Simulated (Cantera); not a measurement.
Standard-state values (1 bar) from the NASA 1993 polynomials, evaluated with Cantera. Values are per mole of reaction as written; species without (g) are pure solids or liquids, kept so even where they would boil at 1 bar. NbO: taken at fixed stoichiometry.

Nb2O5 + 3 N2O(g) ⇌ 6 NO(g) + 2 NbO

```tsv
T (K)	ΔH° (kJ)	ΔS° (J/K)	ΔG° (kJ)	log10 K	condensed phases
1000	?	?	?	?	Nb2O5(s), NbO(s)
1200	1340.8	532.1	702.4	-30.57	Nb2O5(s), NbO(s)
1400	1334.1	526.9	596.5	-22.25	Nb2O5(s), NbO(s)
1600	1327.7	522.6	491.6	-16.05	Nb2O5(s), NbO(s)
1800	?	?	?	?	Nb2O5(l), NbO(s)
2000	1199.3	451.1	297.2	-7.76	Nb2O5(l), NbO(s)
2200	1182.8	443.2	207.8	-4.93	Nb2O5(l), NbO(s)
```

**Question.** Fill in the missing entries.

**Answer.** 
- 1000, ΔH° (kJ): 1347.7
- 1000, ΔS° (J/K): 538.3
- 1000, ΔG° (kJ): 809.4
- 1000, log10 K: -42.28
- 1800, ΔH° (kJ): 1216.5
- 1800, ΔS° (J/K): 460.1
- 1800, ΔG° (kJ): 388.3
- 1800, log10 K: -11.27
